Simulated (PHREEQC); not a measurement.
Consider water at 25 °C with 0.049 mol/kgw RbOH and 0.032 mol/kgw FeCl3. Closed to the air; pH follows from the charge balance.

Equilibrium calculation in PHREEQC: ion-association model, wateq4f.dat.

Task: Give the saturation index SI = log(IAP/K) of Goethite (FeOOH), Hematite (Fe2O3), Fe(OH)3(a) (Fe(OH)3), before anything precipitates. Which could form?

Result: Goethite +9.37; Hematite +20.76; Fe(OH)3(a) +3.48. Supersaturated: Goethite, Hematite, Fe(OH)3(a). (pH 4.81.)
